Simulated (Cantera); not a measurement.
A closed system holds: 1 mol CCl₄, 0.089 mol H₂, at 1725 K and 58.5 Torr.

These are equilibrium values from Cantera (NASA tables, ideal gas, pure condensed phases), not measurements of a reactor. The numbers say what is thermodynamically allowed, not how fast it happens.

| species | before | after |
|---|---|---|
| HCl | 0.0634 | 0.430 |
| Cl | 0.511 | 0.359 |
| Cl₂ | 0.426 | 0.211 |
| C₂Cl₂ | 3.64e-5 | 1.80e-5 |
| C(graphite), mol | 1.000 | 1.000 |
Gas species are given as mole fractions.

**Question.** What was changed between the two runs?
A. H₂ from 0.089 to 4.7 mol
B. H₂ from 0.089 to 0.71 mol
C. temperature from 1725 K to 3223.15 K
D. temperature from 1725 K to 3375 K

**Answer.** B, H₂ from 0.089 to 0.71 mol
